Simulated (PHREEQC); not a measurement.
Hard or scaling water: an equilibrium model

Make-up at 20 °C: 0.0083 mol/kgw Ca(HCO3)2, 0.14 mol/kgw Na2SO4 and 0.061 mol/kgw MgSO4. Closed to the air; pH follows from the charge balance.

Model: ion-association model, wateq4f.dat, run in PHREEQC.

Task: Give the saturation index SI = log(IAP/K) of Brucite (Mg(OH)2), Magnesite (MgCO3), Epsomite (MgSO4:7H2O), Mirabilite (Na2SO4:10H2O), before anything precipitates. Which could form?

Result: Brucite -3.79; Magnesite +1.18; Epsomite -1.56; Mirabilite -1.76. Supersaturated: Magnesite. (pH 7.77.)
